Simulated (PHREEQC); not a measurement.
Part of a PHREEQC output (Pitzer model, pitzer.dat) (species under 1e-09 mol/kgw left out):

```
Initial solution 1.

-----------------------------Solution composition------------------------------

	Elements           Molality       Moles

	Cl                1.900e-01   1.900e-01
	Fe                8.500e-02   8.500e-02
	Mn                1.200e-01   1.200e-01
	S(6)              2.050e-01   2.050e-01

----------------------------Description of solution----------------------------

                                       pH  =   1.148      Charge balance
                                       pe  =   4.000
    Specific Conductance (µS/cm,  25°C)  = 52869
                        Density (g/cm³)  =   1.02902
                               Volume (L)  =   1.00869
                        Activity of water  =   0.990
                 Ionic strength (mol/kgw)  =   8.329e-01
                       Mass of water (kg)  =   1.000e+00
                 Total alkalinity (eq/kg)  =  -1.900e-01
                       Temperature (°C)  =  25.00
                  Electrical balance (eq)  =  -3.376e-12
 Percent error, 100*(Cat-|An|)/(Cat+|An|)  =  -0.00
                               Iterations  =  19
                         Gamma iterations  =   4
                      Osmotic coefficient  =   0.76331
                         Density of water  =   0.99704
                                  Total H  = 1.112024e+02
                                  Total O  = 5.632622e+01

----------------------------Distribution of species----------------------------

                                                    MacInnes  MacInnes
                                MacInnes       Log       Log       Log    mole V
   Species          Molality    Activity  Molality  Activity     Gamma  cm³/mol

   H+              1.014e-01   7.110e-02    -0.994    -1.148    -0.154      0.00
   H2O             5.551e+01   9.904e-01     1.744    -0.004     0.000     18.07
Cl            1.900e-01
   Cl-             1.900e-01   1.169e-01    -0.721    -0.932    -0.211     18.87
Fe            8.500e-02
   Fe+2            8.500e-02   1.912e-02    -1.071    -1.718    -0.648    -20.58
Mn            1.200e-01
   Mn+2            1.200e-01   2.010e-02    -0.921    -1.697    -0.776    -16.15
S(6)          2.050e-01
   SO4-2           1.164e-01   7.575e-03    -0.934    -2.121    -1.187     18.82
   HSO4-           8.855e-02   5.130e-02    -1.053    -1.290    -0.237     41.04

------------------------------Saturation indices-------------------------------

  Phase               SI** log IAP   log K(298 K,   1 atm)

  H2O(g)           -1.51     -0.00    1.50  H2O

**For a gas, SI = log10(fugacity). Fugacity = pressure * phi / 1 atm.
  For ideal gases, phi = 1.
```

Task: What share of the S does its main species hold, and what mean charge does dissolved S carry?

Result: SO4-2 holds 57 % of the S; over all its species the charge per S is -1.57.

Precipitation was switched off in this run. Rows of some solids may be left out of the saturation table. The pe isn't typed and stays at its default of 4, so the indices of metals, sulfur and redox gases mean little.
